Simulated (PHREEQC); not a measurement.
Part of a PHREEQC output (ion-association model, phreeqc.dat) (species under 1e-09 mol/kgw left out):

```
Initial solution 1.

-----------------------------Solution composition------------------------------

	Elements           Molality       Moles

	Cl                4.320e-04   4.320e-04
	N(5)              9.100e-05   9.100e-05
	Pb                2.160e-04   2.160e-04

----------------------------Description of solution----------------------------

                                       pH  =   4.054      Charge balance
                                       pe  =   4.000
    Specific Conductance (µS/cm,  25°C)  = 98
                        Density (g/cm³)  =   0.99710
                               Volume (L)  =   1.00297
                        Activity of water  =   1.000
                 Ionic strength (mol/kgw)  =   7.320e-04
                       Mass of water (kg)  =   1.000e+00
                 Total alkalinity (eq/kg)  =  -9.100e-05
                       Temperature (°C)  =  25.00
                  Electrical balance (eq)  =   1.848e-17
 Percent error, 100*(Cat-|An|)/(Cat+|An|)  =   0.00
                               Iterations  =   7
                                  Total H  = 1.110125e+02
                                  Total O  = 5.550649e+01

----------------------------Distribution of species----------------------------

                                               Log       Log       Log    mole V
   Species          Molality    Activity  Molality  Activity     Gamma  cm³/mol

   H+              9.104e-05   8.840e-05    -4.041    -4.054    -0.013      0.00
   H2O             5.551e+01   1.000e+00     1.744    -0.000     0.000     18.07
Cl            4.320e-04
   Cl-             4.288e-04   4.158e-04    -3.368    -3.381    -0.013     18.07
   PbCl+           3.208e-06   3.111e-06    -5.494    -5.507    -0.013      7.95
   PbCl2           2.050e-09   2.050e-09    -8.688    -8.688     0.000     34.97
N(5)          9.100e-05
   NO3-            9.075e-05   8.798e-05    -4.042    -4.056    -0.013     29.48
   PbNO3+          2.522e-07   2.446e-07    -6.598    -6.612    -0.013     (0)
Pb            2.160e-04
   Pb+2            2.125e-04   1.880e-04    -3.673    -3.726    -0.053    -15.56
   PbCl+           3.208e-06   3.111e-06    -5.494    -5.507    -0.013      7.95
   PbNO3+          2.522e-07   2.446e-07    -6.598    -6.612    -0.013     (0)
   PbOH+           4.275e-08   4.145e-08    -7.369    -7.382    -0.013     (0)
   PbCl2           2.050e-09   2.050e-09    -8.688    -8.688     0.000     34.97

------------------------------Saturation indices-------------------------------

  Phase               SI** log IAP   log K(298 K,   1 atm)

  H2(g)           -16.16    -19.26   -3.10  H2
  H2O(g)           -1.50     -0.00    1.50  H2O
  O2(g)           -50.97    -53.87   -2.89  O2
  Pb(OH)2          -3.77      4.38    8.15  Pb(OH)2

**For a gas, SI = log10(fugacity). Fugacity = pressure * phi / 1 atm.
  For ideal gases, phi = 1.
```

Q: What share of the Pb does its main species hold, and what mean charge does dissolved Pb carry?

A: Pb+2 holds 98 % of the Pb; over all its species the charge per Pb is 1.98.

No solid was allowed to form. Species that the database lacks are ignored. Rows of some solids may be left out of the saturation table. The pe isn't typed and stays at its default of 4, so the indices of metals, sulfur and redox gases mean little.
